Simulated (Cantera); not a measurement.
Input (Python, Cantera) and output of one run.

```python
import numpy as np
import cantera as ct

gas_names = """
    VO2 O
""".split()
cond_names = """
    V2O5(s) V2O5(L) V(cr) V(L) VO(s) VO(L)
""".split()


def load(file, names, dense=False):
    # The tables refer to 1 bar. Condensed volumes are neglected.
    table = {s.name: s for s in ct.Species.list_from_file(file)}
    out = []
    for n in names:
        d = dict(table[n].input_data)
        d["thermo"] = dict(d["thermo"], **{"reference-pressure": 1e5})
        if dense:
            d["equation-of-state"] = {"model": "constant-volume", "density": "1e6 g/cm^3"}
        out.append(ct.Species.from_dict(d))
    return out


species = {s.name: s for s in load("nasa_gas.yaml", gas_names) + load("nasa_condensed.yaml", cond_names)}
# Each term lists the table entries of one substance; the one whose range holds T is used.
reactions = {
    '5 VO2(g) = 2 V2O5 + V':
        [(-5, ['VO2']), (2, ['V2O5(s)', 'V2O5(L)']), (1, ['V(cr)', 'V(L)'])],
    '3 O(g) + 2 VO = V2O5':
        [(-3, ['O']), (-2, ['VO(s)', 'VO(L)']), (1, ['V2O5(s)', 'V2O5(L)'])],
}


def pick(names, T):
    return next(species[n] for n in names if species[n].thermo.min_temp <= T <= species[n].thermo.max_temp)


results = []
for label, terms in reactions.items():
    print(label)
    print("     T/K   dH/kJ  dS/(J/K)   dG/kJ   log10 K")
    for T in [1450, 1650, 1850, 2050, 2250, 2450, 2650]:
        used = [(nu, pick(names, T)) for nu, names in terms]
        dH = sum(nu * s.thermo.h(T) for nu, s in used) / 1e6
        dS = sum(nu * s.thermo.s(T) for nu, s in used) / 1e3
        dG = dH - T * dS / 1e3
        logK = -dG * 1e6 / (ct.gas_constant * T * np.log(10))
        results.append((label, T, dH, dS, dG, logK, [s.name for _, s in used]))
        print(f"{T:8g} {dH:8.1f} {dS:8.1f} {dG:8.1f} {logK:8.2f}")
```

It prints:

```
5 VO2(g) = 2 V2O5 + V
     T/K   dH/kJ  dS/(J/K)   dG/kJ   log10 K
    1450  -1676.7   -730.5   -617.6    22.25
    1650  -1650.4   -713.5   -473.2    14.98
    1850  -1623.9   -698.3   -332.1     9.38
    2050  -1597.1   -684.6   -193.8     4.94
    2250  -1546.9   -661.4    -58.8     1.37
    2450  -1519.1   -649.5     72.3    -1.54
    2650  -1491.4   -638.7    201.1    -3.96
3 O(g) + 2 VO = V2O5
     T/K   dH/kJ  dS/(J/K)   dG/kJ   log10 K
    1450  -1372.8   -370.1   -836.2    30.12
    1650  -1374.8   -371.4   -762.0    24.12
    1850  -1378.0   -373.2   -687.6    19.41
    2050  -1382.4   -375.4   -612.7    15.61
    2250  -1491.0   -428.1   -527.7    12.25
    2450  -1490.4   -427.9   -442.1     9.43
    2650  -1489.9   -427.6   -356.6     7.03
```

Cantera with NASA thermochemical tables; ideal gases at 1 bar, condensed phases pure. VO: taken at fixed stoichiometry. Condensed species are held in their standard states even where they would react or evaporate.
